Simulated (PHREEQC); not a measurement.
Part of a PHREEQC output (ion-association model, phreeqc.dat) (species under 1e-09 mol/kgw left out):

```
Initial solution 1.

-----------------------------Solution composition------------------------------

	Elements           Molality       Moles

	K                 2.200e-01   2.200e-01
	Na                1.000e-02   1.000e-02
	P                 1.200e-01   1.200e-01
	Si                9.800e-04   9.800e-04

----------------------------Description of solution----------------------------

                                       pH  =   7.766      Charge balance
                                       pe  =   4.000
    Specific Conductance (µS/cm,  20°C)  = 16101
                        Density (g/cm³)  =   1.01496
                               Volume (L)  =   1.00542
                        Activity of water  =   0.994
                 Ionic strength (mol/kgw)  =   3.194e-01
                       Mass of water (kg)  =   1.000e+00
                 Total alkalinity (eq/kg)  =   1.100e-01
                       Temperature (°C)  =  20.00
                  Electrical balance (eq)  =   3.635e-12
 Percent error, 100*(Cat-|An|)/(Cat+|An|)  =   0.00
                               Iterations  =  10
                                  Total H  = 1.111464e+02
                                  Total O  = 5.599014e+01

----------------------------Distribution of species----------------------------

                                               Log       Log       Log    mole V
   Species          Molality    Activity  Molality  Activity     Gamma  cm³/mol

   OH-             5.918e-07   3.970e-07    -6.228    -6.401    -0.173     -3.50
   H+              2.194e-08   1.714e-08    -7.659    -7.766    -0.107      0.00
   H2O             5.551e+01   9.942e-01     1.744    -0.003     0.000     18.05
K             2.200e-01
   K+              2.102e-01   1.426e-01    -0.677    -0.846    -0.169      9.26
   KHPO4-          9.812e-03   7.061e-03    -2.008    -2.151    -0.143     39.31
Na            1.000e-02
   Na+             9.521e-03   6.952e-03    -2.021    -2.158    -0.137     -1.05
   NaHPO4-         4.785e-04   3.443e-04    -3.320    -3.463    -0.143     54.85
P             1.200e-01
   HPO4-2          9.966e-02   2.540e-02    -1.001    -1.595    -0.594      8.78
   H2PO4-          1.003e-02   7.217e-03    -1.999    -2.142    -0.143     34.14
   KHPO4-          9.812e-03   7.061e-03    -2.008    -2.151    -0.143     39.31
   NaHPO4-         4.785e-04   3.443e-04    -3.320    -3.463    -0.143     54.85
   PO4-3           1.813e-05   6.035e-07    -4.742    -6.219    -1.478    -18.78
   H3PO4           1.593e-08   1.715e-08    -7.798    -7.766     0.032     47.12
Si            9.800e-04
   H4SiO4          9.691e-04   1.043e-03    -3.014    -2.982     0.032     52.53
   H3SiO4-         1.094e-05   7.495e-06    -4.961    -5.125    -0.164     28.32

------------------------------Saturation indices-------------------------------

  Phase               SI** log IAP   log K(293 K,   1 atm)

  Chalcedony        0.63     -2.98   -3.61  SiO2
  H2(g)           -23.57    -26.66   -3.09  H2
  H2O(g)           -1.64     -0.00    1.63  H2O
  O2(g)           -37.85    -40.71   -2.85  O2
  Quartz            1.08     -2.98   -4.06  SiO2
  SiO2(a)          -0.22     -2.98   -2.75  SiO2

**For a gas, SI = log10(fugacity). Fugacity = pressure * phi / 1 atm.
  For ideal gases, phi = 1.
```

Problem. What share of the Na does its main species hold, and what mean charge does dissolved Na carry?

Solution. Na+ holds 95 % of the Na; over all its species the charge per Na is 0.90.

This is a speciation only: nothing precipitates in the calculation. Examples of supersaturated solids here: Quartz (slow to form), Chalcedony (slow to form). Others may be too. Rows of some solids may be left out of the saturation table. The pe isn't typed and stays at its default of 4, so the indices of metals, sulfur and redox gases mean little. The printed conductance leaves out ions that have no diffusion coefficient in the database.
